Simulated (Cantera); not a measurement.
A closed system holds: 1 mol CHF3, 0.28 mol F2, 0.086 mol H2, at 625 K and 3.30 Pa.

Equilibrium computed with Cantera from the NASA thermochemical tables; the gas is ideal and each condensed phase is pure. Candidate condensed phases: C, C6H6, C7H8, C8H18; 95 gas species. Condensed phases not in the tables: fluorocarbon polymer. Gases not in the tables: C2F6 and larger saturated fluorocarbons. Equilibrium is a limit: real reactors are often held back by kinetics, nucleation or transport.

Base state: HF 0.663, CF4 0.337 (mole fractions); condensed: C(graphite).

Task: What changes in the equilibrium state with this change: F2 from 0.28 to 2.3 mol?

Result: 
```tsv
species	before	after
HF	0.663	0.341
F2	<1e-9	0.340
CF4	0.337	0.291
F	<1e-9	0.0273
C(graphite), mol	0.403	0
```
